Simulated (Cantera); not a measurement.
A perfectly stirred reactor is fed with C2H6 : O2 : N2 = 0.0031 : 0.014 : 1 (molar parts), at 9.87 atm; it is held at 1075 K, and followed from long to short residence time.

Cantera simulation using GRI-Mech 3.0 (53 species, 325 reactions); the numbers are that mechanism's predictions, not measurements.

Task: What does this change do: pressure from 9.87 atm to 2.07 atm?

Result: 
```json
[
 {"quantity": "x(C2H6) at τ = 1.30 s", "before": "1.92e-5", "after": "1.00e-5"},
 {"quantity": "x(O2) at τ = 1.30 s", "before": "0.00378", "after": "0.00353"},
 {"quantity": "x(C2H2) at τ = 1.30 s", "before": "2.34e-6", "after": "6.68e-7"},
 {"quantity": "x(CH3) at τ = 1.30 s", "before": "4.94e-8", "after": "3.21e-7"},
 {"quantity": "x(H) at τ = 1.30 s", "before": "2.70e-8", "after": "4.65e-7"},
 {"quantity": "x(C2H6) at τ = 41.0 ms", "before": "0.000181", "after": "0.000257"},
 {"quantity": "x(O2) at τ = 41.0 ms", "before": "0.00691", "after": "0.00796"},
 {"quantity": "x(C2H2) at τ = 41.0 ms", "before": "1.31e-5", "after": "1.20e-5"},
 {"quantity": "x(CH3) at τ = 41.0 ms", "before": "3.47e-7", "after": "3.00e-6"},
 {"quantity": "x(H) at τ = 41.0 ms", "before": "1.95e-7", "after": "1.65e-6"}
]
```
